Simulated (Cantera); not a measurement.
Feed: 1 mol Fe, 4.9 mol NH3, 0.55 mol CO, equilibrated at 1.33 mbar.

Equilibrium computed with Cantera from the NASA thermochemical tables; the gas is ideal and each condensed phase is pure. Candidate condensed phases: C, C6H6, C7H8, C8H18, Fe, Fe(CO)5, FeO, Fe(OH)2, Fe(OH)3, Fe2O3, Fe3O4, H2O; 140 gas species. Rates play no part. All values below are at 1323 K.

Base state: H2 0.710, N2 0.237, CO 0.0531, H 3.66e-5 (mole fractions); condensed: Fe(γ).

Problem. What changes in the equilibrium state with this change: Fe replaced by Cu?

Solution. 
```tsv
species	before	after
H2	0.710	0.710
N2	0.237	0.237
CO	0.0531	0.0531
Cu	0	0.000201
H	3.66e-5	3.66e-5
Fe(γ), mol	1.000	0
Cu(s), mol	0	0.998
```
Further candidate phases: Cu, CuO, Cu(OH)2, Cu2O.
